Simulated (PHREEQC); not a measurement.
0.075 g of hydrous ferric oxide (600 m²/g; 0.2 weak and 0.005 strong sites per Fe, Dzombak-Morel constants, diffuse double layer) in 1 kg of water with 0.3 mol/kgw of an inert sodium salt and 2.9e-06 mol/kgw Na2SO4 and 7.6e-05 mol/kgw CdCl2, at 25 °C; the pH is set by adding NaOH or the inert anion's acid. Oxygen is held at 0.21 atm. CO2 from the air is kept out. Nothing may precipitate in this run.

Base run: PHREEQC, ion-association model, wateq4f.dat. Each further column changes one thing. The table gives Cd sorbed (%).

```csv
pH,base,no electrostatic term (-no_edl),background salt from 0.3 to 0.03 mol/kgw,oxide from 0.075 to 0.38 g/kgw
3,0.0,0.0,0.0,0.0
3.67,0.0,0.0,0.0,0.0
4.33,0.0,0.0,0.0,0.0
5,0.1,0.2,0.1,0.7
5.67,1.5,2.3,1.6,7.5
6.33,5.1,6.3,5.1,24.3
7,11.0,20.5,11.8,45.3
7.67,37.6,61.0,40.4,85.4
8.33,71.2,86.5,73.7,98.6
9,90.9,94.4,92.6,99.9
9.67,97.5,95.8,98.7,100.0
10.33,98.7,93.3,99.6,100.0
11,96.8,70.4,99.4,100.0
```

In at least one series the solution becomes supersaturated in solids that the run did not let form, among them Cd(OH)2. The oxide is taken as insoluble; below pH 4 it would dissolve.
